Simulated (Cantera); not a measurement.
**Reactions in the system Cr-N-O**

Standard-state values (1 bar) from the NASA 1993 polynomials, evaluated with Cantera. Values are per mole of reaction as written; species without (g) are pure solids or liquids, kept so even where they would boil at 1 bar.

3 N2O(g) + Cr2O3 ⇌ 2 CrO3(g) + 6 N(g)

```tsv
T (K)	ΔH° (kJ)	ΔS° (J/K)	ΔG° (kJ)	log10 K
1198	3139.0	713.8	2283.8	-99.58
1298	3137.3	712.5	2212.5	-89.04
1398	3135.4	711.1	2141.3	-80.01
1498	3133.3	709.6	2070.3	-72.19
1598	3130.9	708.1	1999.4	-65.36
1698	3128.3	706.5	1928.7	-59.33
1798	3125.5	704.9	1858.1	-53.98
```

2 CrN + 6 O(g) ⇌ N2(g) + 2 CrO3(g)

```tsv
T (K)	ΔH° (kJ)	ΔS° (J/K)	ΔG° (kJ)	log10 K
1198	-1892.5	-395.7	-1418.5	61.85
1298	-1896.5	-398.9	-1378.7	55.48
1398	-1900.6	-402.0	-1338.7	50.02
1498	-1904.7	-404.8	-1298.3	45.27
1598	-1908.8	-407.4	-1257.7	41.11
1698	-1913.0	-410.0	-1216.9	37.43
1798	-1917.2	-412.4	-1175.7	34.16
```

Cr2O3 ⇌ 2 Cr + O3(g)

```json
[
 {"T (K)": "1198", "ΔH° (kJ)": "1265.4", "ΔS° (J/K)": "185.1", "ΔG° (kJ)": "1043.6", "log10 K": "-45.50"},
 {"T (K)": "1298", "ΔH° (kJ)": "1265.3", "ΔS° (J/K)": "185.0", "ΔG° (kJ)": "1025.1", "log10 K": "-41.25"},
 {"T (K)": "1398", "ΔH° (kJ)": "1265.5", "ΔS° (J/K)": "185.2", "ΔG° (kJ)": "1006.6", "log10 K": "-37.61"},
 {"T (K)": "1498", "ΔH° (kJ)": "1266.1", "ΔS° (J/K)": "185.6", "ΔG° (kJ)": "988.1", "log10 K": "-34.45"},
 {"T (K)": "1598", "ΔH° (kJ)": "1267.2", "ΔS° (J/K)": "186.3", "ΔG° (kJ)": "969.5", "log10 K": "-31.69"},
 {"T (K)": "1698", "ΔH° (kJ)": "1268.8", "ΔS° (J/K)": "187.3", "ΔG° (kJ)": "950.8", "log10 K": "-29.25"},
 {"T (K)": "1798", "ΔH° (kJ)": "1270.9", "ΔS° (J/K)": "188.5", "ΔG° (kJ)": "932.0", "log10 K": "-27.08"}
]
```

CrO3(g) + CrN ⇌ 3 O(g) + Cr2N

```csv
T (K),ΔH° (kJ),ΔS° (J/K),ΔG° (kJ),log10 K
1198,1051.6,275.3,721.8,-31.47
1298,1054.2,277.3,694.2,-27.94
1398,1056.8,279.3,666.4,-24.90
1498,1059.7,281.3,638.3,-22.26
1598,1062.7,283.2,610.1,-19.94
1698,1065.9,285.2,581.7,-17.89
1798,1069.3,287.1,553.1,-16.07
```
